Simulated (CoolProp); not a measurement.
A single-stage vapour-compression cycle with the fluid: evaporating at 225.15 K (dew point), condensing at 260.15 K (bubble point), superheat 2 K, subcooling 5 K, compressor efficiency 0.7, no pressure losses. The same conditions are run with several fluids, on thermodynamics alone (safety and materials aside).

Computed with CoolProp (reference Helmholtz-energy equation of state of each fluid (sulfur dioxide: Gao 2016; CHF3 (R23): Penoncello 2003; C3F8 (R218): Lemmon 2006; n-butane: Bücker 2006; R404A: Lemmon 2003; propylene: Lemmon 2013)). Blends and air are pseudo-pure fits.

**Question.** Rank sulfur dioxide, CHF3 (R23), C3F8 (R218), n-butane, R404A, propylene by cooling COP, highest first.

**Answer.** n-butane (4.14), propylene (4.06), R404A (3.91), sulfur dioxide (3.88), C3F8 (R218) (3.83), CHF3 (R23) (3.74)

| fluid | pressure ratio | discharge temperature (K) | refrigerating effect (kJ/kg) | volumetric capacity (kJ/m³) |
|---|---|---|---|---|
| sulfur dioxide | 6.72 | 384.8 | 382 | 172 |
| CHF3 (R23) | 3.33 | 301.1 | 167 | 3640 |
| C3F8 (R218) | 4.48 | 261.6 | 80.9 | 495 |
| n-butane | 5.75 | 285.9 | 362 | 120 |
| R404A | 4.42 | 285.7 | 165 | 795 |
| propylene | 3.90 | 297.0 | 374 | 860 |
